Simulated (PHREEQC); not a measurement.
Part of a PHREEQC output (ion-association model, wateq4f.dat) (species under 1e-09 mol/kgw left out):

```
Initial solution 1.

-----------------------------Solution composition------------------------------

	Elements           Molality       Moles

	Al                1.586e-03   1.586e-03
	Ba                1.192e-05   1.192e-05
	Ca                8.144e-03   8.144e-03
	Cl                1.051e-02   1.051e-02
	K                 1.744e-02   1.744e-02
	Mg                1.252e-03   1.252e-03
	Na                4.334e-03   4.334e-03
	S(6)              2.948e-02   2.948e-02

----------------------------Description of solution----------------------------

                                       pH  =   1.870
                                       pe  =   9.200
                        Activity of water  =   0.999
                 Ionic strength (mol/kgw)  =   6.108e-02
                       Mass of water (kg)  =   1.000e+00
                 Total alkalinity (eq/kg)  =  -3.538e-02
                       Temperature (°C)  =  85.00
                  Electrical balance (eq)  =   1.125e-02
 Percent error, 100*(Cat-|An|)/(Cat+|An|)  =  11.84
                               Iterations  =   9
                                  Total H  = 1.110478e+02
                                  Total O  = 5.562416e+01

----------------------------Distribution of species----------------------------

                                               Log       Log       Log    mole V
   Species          Molality    Activity  Molality  Activity     Gamma  cm³/mol

   H+              1.627e-02   1.349e-02    -1.789    -1.870    -0.081      0.00
   H2O             5.551e+01   9.986e-01     1.744    -0.001     0.000     18.60
Al            1.586e-03
   AlSO4+          1.131e-03   8.906e-04    -2.947    -3.050    -0.104     (0)
   Al+3            3.381e-04   6.254e-05    -3.471    -4.204    -0.733     (0)
   Al(SO4)2-       1.063e-04   8.369e-05    -3.974    -4.077    -0.104     (0)
   AlHSO4+2        6.874e-06   2.639e-06    -5.163    -5.579    -0.416     (0)
   AlOH+2          3.678e-06   1.487e-06    -5.434    -5.828    -0.393     (0)
   Al(OH)2+        4.385e-08   3.496e-08    -7.358    -7.456    -0.098     (0)
Ba            1.192e-05
   Ba+2            8.160e-06   3.229e-06    -5.088    -5.491    -0.403     (0)
   BaSO4           3.760e-06   3.814e-06    -5.425    -5.419     0.006     (0)
Ca            8.144e-03
   Ca+2            5.860e-03   2.373e-03    -2.232    -2.625    -0.393     (0)
   CaSO4           1.754e-03   1.779e-03    -2.756    -2.750     0.006     (0)
   CaHSO4+         5.302e-04   4.173e-04    -3.276    -3.380    -0.104     (0)
Cl            1.051e-02
   Cl-             1.051e-02   8.168e-03    -1.978    -2.088    -0.110     (0)
K             1.744e-02
   K+              1.679e-02   1.305e-02    -1.775    -1.884    -0.110     (0)
   KSO4-           6.478e-04   5.166e-04    -3.189    -3.287    -0.098     (0)
Mg            1.252e-03
   Mg+2            6.862e-04   2.868e-04    -3.164    -3.542    -0.379     (0)
   MgSO4           5.656e-04   5.736e-04    -3.248    -3.241     0.006     (0)
Na            4.334e-03
   Na+             4.265e-03   3.369e-03    -2.370    -2.472    -0.102     (0)
   NaSO4-          6.851e-05   5.463e-05    -4.164    -4.263    -0.098     (0)
S(6)          2.948e-02
   HSO4-           1.857e-02   1.463e-02    -1.731    -1.835    -0.104     (0)
   SO4-2           5.990e-03   2.357e-03    -2.223    -2.628    -0.405     (0)
   CaSO4           1.754e-03   1.779e-03    -2.756    -2.750     0.006     (0)
   AlSO4+          1.131e-03   8.906e-04    -2.947    -3.050    -0.104     (0)
   KSO4-           6.478e-04   5.166e-04    -3.189    -3.287    -0.098     (0)
   MgSO4           5.656e-04   5.736e-04    -3.248    -3.241     0.006     (0)
   CaHSO4+         5.302e-04   4.173e-04    -3.276    -3.380    -0.104     (0)
   Al(SO4)2-       1.063e-04   8.369e-05    -3.974    -4.077    -0.104     (0)
   NaSO4-          6.851e-05   5.463e-05    -4.164    -4.263    -0.098     (0)
   AlHSO4+2        6.874e-06   2.639e-06    -5.163    -5.579    -0.416     (0)
   BaSO4           3.760e-06   3.814e-06    -5.425    -5.419     0.006     (0)

------------------------------Saturation indices-------------------------------

  Phase               SI** log IAP   log K(358 K,   1 atm)

  Al(OH)3(a)       -6.14      1.40    7.55  Al(OH)3
  AlumK            -7.07    -11.35   -4.28  KAl(SO4)2:12H2O
  Alunite          -0.96     -8.53   -7.57  KAl3(SO4)2(OH)6
  Barite            1.41     -8.12   -9.52  BaSO4
  Basaluminite    -23.45     -0.75   22.70  Al4(OH)10SO4
  Boehmite         -3.72      1.40    5.12  AlOOH
  Brucite         -13.32      0.20   13.51  Mg(OH)2
  Diaspore         -2.44      1.40    3.85  AlOOH
  Epsomite         -4.38     -6.17   -1.79  MgSO4:7H2O
  Gibbsite         -3.91      1.40    5.31  Al(OH)3
  Gypsum           -0.49     -5.25   -4.77  CaSO4:2H2O
  H2(g)           -22.14    -25.51   -3.37  H2
  H2O(g)           -0.22     -0.00    0.22  H2O
  Halite           -6.26     -4.56    1.69  NaCl
  Jurbanite        -1.73     -4.96   -3.23  AlOHSO4
  Mirabilite       -8.80     -7.58    1.22  Na2SO4:10H2O
  O2(g)           -22.14    -25.25   -3.11  O2
  Portlandite     -17.88      1.11   18.99  Ca(OH)2
  Thenardite       -7.32     -7.57   -0.25  Na2SO4

**For a gas, SI = log10(fugacity). Fugacity = pressure * phi / 1 atm.
  For ideal gases, phi = 1.
```

Task: What share of the Al does its main species hold, and what mean charge does dissolved Al carry?

Result: AlSO4+ holds 71 % of the Al; over all its species the charge per Al is 1.30.

Precipitation was switched off in this run. The solution is supersaturated, for example in Barite, so a real one may precipitate; this is no full list. Species that the database lacks are ignored. Away from 25 °C the constants follow the database's enthalpies or fits; those with neither stay at their 25 °C values. Rows of some solids may be left out of the saturation table. Solids whose constants lack an enthalpy keep their 25 °C log K in the table.
